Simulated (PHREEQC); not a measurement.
Predominance of Cd at 25 °C: total Cd 0.0001 mol/kgw, in an inert sodium salt; pH is set by adding NaOH or an inert acid, and the ionic strength runs from 0.0016 to 0.53 mol/kgw over the map. No CO2 enters from the air. The second axis is log10 of total C(4) in mol/kgw; Cd is present as Cd, under 0.21 atm of O2. Only these solids could form: Cd(OH)2, Otavite.  Each point names the form that holds most of the Cd.

Model: ion-association model, wateq4f.dat, run in PHREEQC.

```
log total C(4) | pH from 4 to 13 in steps of 0.56
    -1 | b  b  b  a  a  a  a  a  a  a  a  a  a  a  c  c  c
 -1.33 | b  b  b  a  a  a  a  a  a  a  a  a  a  a  c  c  c
 -1.67 | b  b  b  a  a  a  a  a  a  a  a  a  a  a  c  c  c
    -2 | b  b  b  a  a  a  a  a  a  a  a  a  a  a  c  c  c
 -2.33 | b  b  b  b  a  a  a  a  a  a  a  a  a  a  c  c  c
 -2.67 | b  b  b  b  a  a  a  a  a  a  a  a  a  a  c  c  c
    -3 | b  b  b  b  a  a  a  a  a  a  a  a  a  c  c  c  c
 -3.33 | b  b  b  b  b  a  a  a  a  a  a  a  a  c  c  c  c
 -3.67 | b  b  b  b  b  a  a  a  a  a  a  a  a  c  c  c  c
    -4 | b  b  b  b  b  b  a  a  a  a  a  a  c  c  c  c  c
 -4.33 | b  b  b  b  b  b  b  b  b  a  c  c  c  c  c  c  c
 -4.67 | b  b  b  b  b  b  b  b  b  b  c  c  c  c  c  c  c
    -5 | b  b  b  b  b  b  b  b  b  c  c  c  c  c  c  c  c
```

Key: a = Otavite (solid), b = Cd+2, c = Cd(OH)2 (solid).

Phases and species missing from the database can't appear, and slow reactions may keep a real system off this map.
